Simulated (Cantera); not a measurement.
What does this Cantera script print?

```python
import numpy as np
import cantera as ct

gas_names = """
    C CF CF2 CF3 CF4 CH CHF3 CH2 CH2F2 CH3 CH3F CH4 C2 C2F2 C2F4 C2H C2HF C2H2,acetylene C2H2,vinylidene
    C2H3,vinyl C2H4 C2H5 C2H6 C3 C3H3,propargyl C3H4,allene C3H4,propyne C3H4,cyclo- C3H5,allyl
    C3H6,propylene C3H6,cyclo- C3H7,n-propyl C3H7,i-propyl C3H8 C4 C4H2 C4H4,1,3-cyclo- C4H6,butadiene
    C4H6,2-butyne C4H6,cyclo- C4H8,1-butene C4H8,cis2-buten C4H8,tr2-butene C4H8,isobutene C4H8,cyclo-
    C4H9,n-butyl C4H9,i-butyl C4H9,s-butyl C4H9,t-butyl C4H10,isobutane C4H10,n-butane C5 C5H6,1,3cyclo-
    C5H8,cyclo- C5H10,1-pentene C5H10,cyclo- C5H11,pentyl C5H11,t-pentyl C5H12,n-pentane C5H12,i-pentane
    CH3C(CH3)2CH3 C6H2 C6H5,phenyl C6H6 C6H10,cyclo- C6H12,1-hexene C6H12,cyclo- C6H13,n-hexyl
    C7H7,benzyl C7H8 C7H14,1-heptene C7H15,n-heptyl C7H16,n-heptane C8H8,styrene C8H10,ethylbenz
    C8H16,1-octene C8H17,n-octyl C8H18,isooctane C8H18,n-octane C9H19,n-nonyl C10H8,naphthale
    C10H21,n-decyl C12H9,o-bipheny C12H10,bipheny F F2 H HF H2 H2F2 H3F3 H4F4 H5F5 H6F6 H7F7
""".split()
cond_names = """
    C(gr) C6H6(L) C7H8(L) C8H18(L),n-octa
""".split()


def load(file, names, dense=False):
    # The tables refer to 1 bar. Condensed volumes are neglected.
    table = {s.name: s for s in ct.Species.list_from_file(file)}
    out = []
    for n in names:
        d = dict(table[n].input_data)
        d["thermo"] = dict(d["thermo"], **{"reference-pressure": 1e5})
        if dense:
            d["equation-of-state"] = {"model": "constant-volume", "density": "1e6 g/cm^3"}
        out.append(ct.Species.from_dict(d))
    return out


gas = ct.Solution(thermo="ideal-gas", species=load("nasa_gas.yaml", gas_names))
cond = {s.name: ct.Solution(thermo="fixed-stoichiometry", species=[s], name=s.name)
        for s in load("nasa_condensed.yaml", cond_names, dense=True)}
atoms = {
    'CHF3': {'C': 1, 'H': 1, 'F': 3},
    'CH4': {'C': 1, 'H': 4},
}
top_T = {'C(gr)': 4500}  # K; cautious upper limits of use, not melting points


def equilibrate(T, P, feed):
    n = {}
    for name, mol in feed.items():
        for a, k in atoms[name].items():
            n[a] = n.get(a, 0.0) + k * mol
    gas.TPX = T, P, n
    mass = sum(n.values()) * gas.mean_molecular_weight
    gas.equilibrate("TP")
    valid = [c for c in cond.values() if c.min_temp <= T <= top_T.get(c.name, c.max_temp)]
    mix = ct.Mixture([(gas, mass / gas.mean_molecular_weight)] + [(c, 0.0) for c in valid])
    mix.T, mix.P = T, P
    mix.equilibrate("TP", solver="vcs", rtol=1e-11, max_steps=5000)
    return mix


results = []
feed = {'CHF3': 1, 'CH4': 1.3}  # mol
T = 1775  # K
P = 133.322  # Pa
mix = equilibrate(T, P, feed)
results.append((T, P, feed, dict(zip(mix.species_names, mix.species_moles))))
x = sorted(zip(gas.X, gas.species_names), reverse=True)
print(f"T = {T:g} K  P = {P:g} Pa  gas = {mix.phase_moles(0):.4g} mol")
print("   x: " + "  ".join(f"{s} {v:.3e}" for v, s in x if v > 0.0001))
print("   condensed (mol): " + ("  ".join(f"{mix.phase(i).name} {mix.phase_moles(i):.4g}"
      for i in range(1, mix.n_phases) if mix.phase_moles(i) > 1e-12) or "none"))
```

It prints:

```
T = 1775 K  P = 133.322 Pa  gas = 4.611 mol
   x: HF 6.507e-01  H2 3.446e-01  H 4.654e-03
   condensed (mol): C(gr) 2.3
```

Method: chemical equilibrium by Gibbs-energy minimisation in Cantera with the NASA 1993 tables (ideal gas, pure condensed phases).
